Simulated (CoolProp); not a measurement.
The fluid at 293.15 K and 14.7 MPa is throttled through a valve to 4.12 MPa with no heat exchange. The same conditions are run with several fluids, on thermodynamics alone (safety and materials aside).

Computed with CoolProp (reference Helmholtz-energy equation of state of each fluid (CH3F (R41): Lemmon 2006; n-pentane: Thol 2019; isopentane: Lemmon 2006; C3F8 (R218): Lemmon 2006; hydrogen chloride: Thol 2018)).

| fluid | temperature change (K) | final density (kg/m³) |
|---|---|---|
| CH3F (R41) | -3.6 | 626 |
| n-pentane | +4.2 | 627 |
| isopentane | +4.3 | 621 |
| C3F8 (R218) | +1.2 | 1390 |
| hydrogen chloride | -2.9 | 853 |
